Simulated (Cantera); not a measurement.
Standard-state values (1 bar) from the NASA 1993 polynomials, evaluated with Cantera. Values are per mole of reaction as written; species without (g) are pure solids or liquids, kept so even where they would boil at 1 bar.

Q: Between 525 and 925 K, where is each reaction favourable under standard conditions?
- CrN + 6 H2(g) + 3 NO(g) ⇌ 4 NH3(g) + CrO3(g)

A: 
- CrN + 6 H2(g) + 3 NO(g) ⇌ 4 NH3(g) + CrO3(g): ΔG° is -407 kJ at 525 K and -211 kJ at 925 K; it stays negative (K > 1). ΔH° is -676 kJ and ΔS° -503 J/K at 925 K.
